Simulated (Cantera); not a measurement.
Predominance diagram of Ti at 1900 K against the partial pressures of O2 and N2 (log10, bar). Standard-state values (1 bar) from the NASA 1993 polynomials, evaluated with Cantera. Candidates: Ti(β), TiN(s), TiO(s), TiO2(rutile), Ti2O3(s), Ti3O5(s), Ti4O7(s). Only these pure phases compete in this equilibrium. TiN, TiO: taken at fixed stoichiometry. Not in the tables: Magnéli phases beyond Ti4O7, Ti2N.

Which phase is stable at these pairs, and which metal-bearing vapour leads over it? (-3.6, 0); (-17, -5.4); (-6.1, -9.2); (-2.4, -6.9); (-9.7, -8.5); (-6.1, -6.9); (-4.9, -3.8)


```json
[
 {"log p(O2)": "-3.6", "log p(N2)": "0", "phase": "TiO2(rutile)", "chief vapour": "TiO2", "log p (bar)": "-7.5"},
 {"log p(O2)": "-17", "log p(N2)": "-5.4", "phase": "TiN(s)", "chief vapour": "TiO", "log p (bar)": "-7.0"},
 {"log p(O2)": "-6.1", "log p(N2)": "-9.2", "phase": "TiO2(rutile)", "chief vapour": "TiO2", "log p (bar)": "-7.5"},
 {"log p(O2)": "-2.4", "log p(N2)": "-6.9", "phase": "TiO2(rutile)", "chief vapour": "TiO2", "log p (bar)": "-7.5"},
 {"log p(O2)": "-9.7", "log p(N2)": "-8.5", "phase": "Ti4O7(s)", "chief vapour": "TiO2", "log p (bar)": "-7.6"},
 {"log p(O2)": "-6.1", "log p(N2)": "-6.9", "phase": "TiO2(rutile)", "chief vapour": "TiO2", "log p (bar)": "-7.5"},
 {"log p(O2)": "-4.9", "log p(N2)": "-3.8", "phase": "TiO2(rutile)", "chief vapour": "TiO2", "log p (bar)": "-7.5"}
]
```
